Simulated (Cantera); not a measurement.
## Reactions in the system F-H-K

Source: NASA polynomial tables (part measured, part estimated), evaluated in Cantera. Values are per mole of reaction as written; species without (g) are pure solids or liquids, kept so even where they would boil at 1 bar.

2 K + F2(g) + 2 HF(g) = 2 KHF2

```
T (K)  ΔH° (kJ)  ΔS° (J/K)  ΔG° (kJ)  log10 K  condensed phases
-----  --------  ---------  --------  -------  ----------------
300     -1317.5     -471.4   -1176.0   204.76     K(s), KHF2(s)
425     -1320.5     -480.8   -1116.1   137.18     K(l), KHF2(s)
525     -1281.0     -399.3   -1071.4   106.59     K(l), KHF2(l)
625     -1275.5     -389.7   -1031.9    86.24     K(l), KHF2(l)
725     -1270.0     -381.5    -993.4    71.57     K(l), KHF2(l)
825     -1264.5     -374.5    -955.6    60.50     K(l), KHF2(l)
925     -1259.2     -368.4    -918.5    51.86     K(l), KHF2(l)
1025    -1254.2     -363.2    -881.9    44.94     K(l), KHF2(l)
```
